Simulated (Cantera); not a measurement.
Cantera run:

```python
import numpy as np
import cantera as ct

gas_names = """
    C CN CO CO2 C2 CCN CNC C2N2 C2O C3 C3O2 C4 C4N2 C5 N NCO NO NO2 NO3 N2 N2O O O2 O3 Si SiC SiC2 SiN
    SiO SiO2 Si2 Si2C Si2N Si3
""".split()
cond_names = """
    C(gr) Si(cr) Si(L) SiC(b) SiO2(Lqz) SiO2(hqz) SiO2(L) Si2N2O(s) Si3N4(a)
""".split()


def load(file, names, dense=False):
    # The tables refer to 1 bar. Condensed volumes are neglected.
    table = {s.name: s for s in ct.Species.list_from_file(file)}
    out = []
    for n in names:
        d = dict(table[n].input_data)
        d["thermo"] = dict(d["thermo"], **{"reference-pressure": 1e5})
        if dense:
            d["equation-of-state"] = {"model": "constant-volume", "density": "1e6 g/cm^3"}
        out.append(ct.Species.from_dict(d))
    return out


gas = ct.Solution(thermo="ideal-gas", species=load("nasa_gas.yaml", gas_names))
cond = {s.name: ct.Solution(thermo="fixed-stoichiometry", species=[s], name=s.name)
        for s in load("nasa_condensed.yaml", cond_names, dense=True)}
atoms = {
    'SiC': {'Si': 1, 'C': 1},
    'CO2': {'C': 1, 'O': 2},
    'N2': {'N': 2},
}
top_T = {'C(gr)': 4500, 'SiC(b)': 3050, 'Si2N2O(s)': 2100, 'Si3N4(a)': 2400}  # K; cautious upper limits of use, not melting points


def equilibrate(T, P, feed):
    n = {}
    for name, mol in feed.items():
        for a, k in atoms[name].items():
            n[a] = n.get(a, 0.0) + k * mol
    gas.TPX = T, P, n
    mass = sum(n.values()) * gas.mean_molecular_weight
    gas.equilibrate("TP")
    valid = [c for c in cond.values() if c.min_temp <= T <= top_T.get(c.name, c.max_temp)]
    mix = ct.Mixture([(gas, mass / gas.mean_molecular_weight)] + [(c, 0.0) for c in valid])
    mix.T, mix.P = T, P
    mix.equilibrate("TP", solver="vcs", rtol=1e-11, max_steps=5000)
    return mix


results = []
feed = {'SiC': 1, 'CO2': 0.011, 'N2': 150}  # mol
T = 1925  # K
for P in [0.1, 0.6, 3.6, 22, 130, 770, 4600, 28000, 170000, 1000000]:
    mix = equilibrate(T, P, feed)
    results.append((T, P, feed, dict(zip(mix.species_names, mix.species_moles))))
    x = sorted(zip(gas.X, gas.species_names), reverse=True)
    print(f"T = {T:g} K  P = {P:g} Pa  gas = {mix.phase_moles(0):.4g} mol")
    print("   x: " + "  ".join(f"{s} {v:.3e}" for v, s in x if v > 1e-06))
    print("   condensed (mol): " + ("  ".join(f"{mix.phase(i).name} {mix.phase_moles(i):.4g}"
          for i in range(1, mix.n_phases) if mix.phase_moles(i) > 1e-12) or "none"))
```

Result:

```
T = 1925 K  P = 0.1 Pa  gas = 151 mol
   x: N2 9.930e-01  Si 6.431e-03  CN 2.034e-04  SiC2 1.850e-04  CO 1.456e-04  C 5.677e-06  C3 4.057e-06  SiN 2.010e-06  Si2C 1.139e-06
   condensed (mol): C(gr) 0.8992
T = 1925 K  P = 0.6 Pa  gas = 151 mol
   x: N2 9.932e-01  Si 6.418e-03  SiC2 1.846e-04  CO 1.456e-04  CN 8.304e-05  Si2C 6.808e-06  SiN 4.913e-06
   condensed (mol): C(gr) 0.919
T = 1925 K  P = 3.6 Pa  gas = 151 mol
   x: N2 9.932e-01  Si 6.345e-03  SiC2 1.825e-04  CO 1.453e-04  Si2C 3.993e-05  CN 3.390e-05  SiN 1.190e-05
   condensed (mol): C(gr) 0.9224
T = 1925 K  P = 22 Pa  gas = 150.5 mol
   x: N2 9.964e-01  Si 3.251e-03  CO 1.450e-04  SiC2 9.348e-05  Si2C 6.404e-05  SiN 1.509e-05  CN 1.374e-05  Si2 1.147e-06  SiO 1.127e-06
   condensed (mol): C(gr) 0.4748  SiC(b) 0.4742
T = 1925 K  P = 130 Pa  gas = 150.1 mol
   x: N2 9.993e-01  Si 5.501e-04  CO 1.454e-04  SiC2 1.582e-05  Si2C 1.084e-05  SiN 6.218e-06  CN 5.659e-06  SiO 1.130e-06
   condensed (mol): C(gr) 0.07116  SiC(b) 0.9105
T = 1925 K  P = 770 Pa  gas = 150 mol
   x: N2 9.998e-01  CO 1.455e-04  Si 9.288e-05  SiC2 2.671e-06  SiN 2.555e-06  CN 2.326e-06  Si2C 1.830e-06  SiO 1.131e-06
   condensed (mol): C(gr) 0.002974  SiC(b) 0.9845
T = 1925 K  P = 4600 Pa  gas = 150 mol
   x: N2 9.998e-01  CO 1.365e-04  Si 4.815e-05  SiO 1.017e-05  SiN 3.238e-06
   condensed (mol): SiC(b) 0.9903
T = 1925 K  P = 28000 Pa  gas = 150 mol
   x: N2 9.998e-01  CO 1.190e-04  SiO 2.768e-05  Si 1.398e-05  SiN 2.319e-06
   condensed (mol): SiC(b) 0.9931
T = 1925 K  P = 170000 Pa  gas = 150 mol
   x: N2 9.999e-01  CO 1.394e-04  SiO 7.270e-06  Si 1.090e-06
   condensed (mol): SiC(b) 0.99  Si3N4(a) 0.002871
T = 1925 K  P = 1e+06 Pa  gas = 149.4 mol
   x: N2 9.999e-01  CO 1.464e-04
   condensed (mol): C(gr) 0.9889  Si3N4(a) 0.3333
```

Cantera equilibrium calculation (NASA polynomials, part measured and part estimated; ideal gas, pure solids and liquids). Mutual solubility and eutectic melting of coexisting phases are not modelled. The tables' values for SiN are old estimates; treat these amounts as uncertain.
